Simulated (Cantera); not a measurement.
An adiabatic, constant-volume homogeneous reactor starts with 8.53 % CH₄, 1.54 % C₂H₆, 2.56 % C₃H₈, 16.0 % O₂, 60.2 % N₂, 11.1 % H₂O, equivalence ratio 2.2, at 1175 K and 285 Torr.

Model: GRI-Mech 3.0 (53 species, 325 reactions), integrated in Cantera. GRI-Mech 3.0 was tuned for natural gas; its chemistry of propane as a main component is partial and can be far from experiment.

**Question.** Predict: time of steepest temperature rise; temperature at 0.300 s; equilibrium temperature; x(CH₂O) at 0.300 s; x(H₂O₂) at 0.300 s.

**Answer.** 
- time of steepest temperature rise = 13.3 ms
- temperature at 0.300 s = 2340 K
- equilibrium temperature = 2340 K
- x(CH₂O) at 0.300 s = 8.81e-9 (gas-phase equilibrium 8.81e-9)
- x(H₂O₂) at 0.300 s = 2.11e-9 (gas-phase equilibrium 2.11e-9)
